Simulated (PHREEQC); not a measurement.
PHREEQC input (Pitzer model, pitzer.dat):

```
SOLUTION 1
  temp 25
  units mol/kgw
  pH 7 charge
  Cl 1.62
  Mg 0.81
  C(4) 0.00012
END
```

Output (species under 1e-10 mol/kgw left out):

```
Initial solution 1.

-----------------------------Solution composition------------------------------

	Elements           Molality       Moles

	C(4)              1.200e-04   1.200e-04
	Cl                1.620e+00   1.620e+00
	Mg                8.100e-01   8.100e-01

----------------------------Description of solution----------------------------

                                       pH  =   4.834      Charge balance
                                       pe  =   4.000
    Specific Conductance (µS/cm,  25°C)  = 82686
                        Density (g/cm³)  =   1.05735
                               Volume (L)  =   1.01870
                        Activity of water  =   0.955
                 Ionic strength (mol/kgw)  =   2.430e+00
                       Mass of water (kg)  =   1.000e+00
                 Total alkalinity (eq/kg)  =  -2.401e-16
                       Total CO2 (mol/kg)  =   1.200e-04
                       Temperature (°C)  =  25.00
                  Electrical balance (eq)  =  -4.161e-14
 Percent error, 100*(Cat-|An|)/(Cat+|An|)  =  -0.00
                               Iterations  =  18
                         Gamma iterations  =   5
                      Osmotic coefficient  =   1.04086
                         Density of water  =   0.99704
                                  Total H  = 1.110125e+02
                                  Total O  = 5.550647e+01

----------------------------Distribution of species----------------------------

                                                    MacInnes  MacInnes
                                MacInnes       Log       Log       Log    mole V
   Species          Molality    Activity  Molality  Activity     Gamma  cm³/mol

   H+              1.080e-05   1.464e-05    -4.966    -4.834     0.132      0.00
   OH-             3.795e-09   6.605e-10    -8.421    -9.180    -0.759     -0.02
   H2O             5.551e+01   9.555e-01     1.744    -0.020     0.000     18.07
C(4)          1.200e-04
   CO2             1.092e-04   1.446e-04    -3.962    -3.840     0.122     34.43
   HCO3-           1.075e-05   4.298e-06    -4.969    -5.367    -0.398     30.21
   MgCO3           4.013e-09   4.013e-09    -8.397    -8.397     0.000    -17.09
   CO3-2           3.503e-09   1.344e-11    -8.456   -10.872    -2.416      3.38
Cl            1.620e+00
   Cl-             1.620e+00   9.236e-01     0.210    -0.035    -0.244     19.41
Mg            8.100e-01
   Mg+2            8.100e-01   3.522e-01    -0.092    -0.453    -0.362    -19.40
   MgOH+           3.445e-08   3.569e-08    -7.463    -7.448     0.015     (0)
   MgCO3           4.013e-09   4.013e-09    -8.397    -8.397     0.000    -17.09

------------------------------Saturation indices-------------------------------

  Phase               SI** log IAP   log K(298 K,   1 atm)

  Bischofite       -5.23     -0.64    4.59  MgCl2:6H2O
  Brucite          -7.93    -18.81  -10.88  Mg(OH)2
  CO2(g)           -2.37     -3.84   -1.47  CO2
  H2O(g)           -1.52     -0.02    1.50  H2O
  Magnesite        -3.49    -11.32   -7.83  MgCO3
  MgCl2_2H2O      -15.12     -0.56   14.56  MgCl2:2H2O
  MgCl2_4H2O       -7.58     -0.60    6.98  MgCl2:4H2O

**For a gas, SI = log10(fugacity). Fugacity = pressure * phi / 1 atm.
  For ideal gases, phi = 1.
```

Precipitation was switched off in this run. In brines, pH and single-ion activities rest on the MacInnes convention. Rows of some solids may be left out of the saturation table. The pe isn't typed and stays at its default of 4, so the indices of metals, sulfur and redox gases mean little.
